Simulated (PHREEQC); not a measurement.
A solution holds 0.003 mol Pb(NO3)2, 0.063 mol NiCl2, 0.21 mol NaH2PO4 and 0.012 mol Na2SO4 per kg of water, at 25 °C. Closed to the air; pH follows from the charge balance.

Equilibrium calculation in PHREEQC: ion-association model, wateq4f.dat.

**Question.** The ionic strength comes out as 0.411 mol/kgw. What activity coefficients do NaSO4-, Pb+2, Ni+2, PbCl3-, HSO4- get?

**Answer.** NaSO4- 0.70, Pb+2 0.29, Ni+2 0.29, PbCl3- 0.73, HSO4- 0.68.

This is a speciation only: nothing precipitates in the calculation. Saturation is exceeded, for instance for Clpyromorphite, Hxypyromorphite; the values hold only as long as no solid forms. Species that the database lacks are ignored. H3PO4, which wateq4f.dat lacks, is added to it with the constant of phreeqc.dat. The database has no phosphate complexes of Pb, Ni.
